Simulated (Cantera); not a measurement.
A freely propagating, adiabatic, planar premixed flame of C2H6 : O2 : N2 = 1 : 3.65 : 13.7 (molar parts), equivalence ratio 0.96, unburnt at 648 K and 6.10 bar; mixture-averaged transport, grid criteria slope 0.08 and curve 0.16, no radiation.

Model: GRI-Mech 3.0 (53 species, 325 reactions), integrated in Cantera. Burning velocities carry a grid error of a few per cent, more on coarse grids.

```csv
quantity,before,after
laminar burning velocity,105 cm/s,102 cm/s
thermal thickness,0.0639 mm,0.0629 mm
peak x(OH),0.00901,0.00579
peak x(CO),0.0553,0.0812
peak x(C2H2),0.00109,0.00311
```

**Question.** What was changed between the two runs?
A) N2 13.7 to 17 parts
B) C2H6 1 to 1.3 parts
C) O2 3.65 to 2.8 parts
D) inlet temperature 648 to 698 K

**Answer.** B, C2H6 1 to 1.3 parts
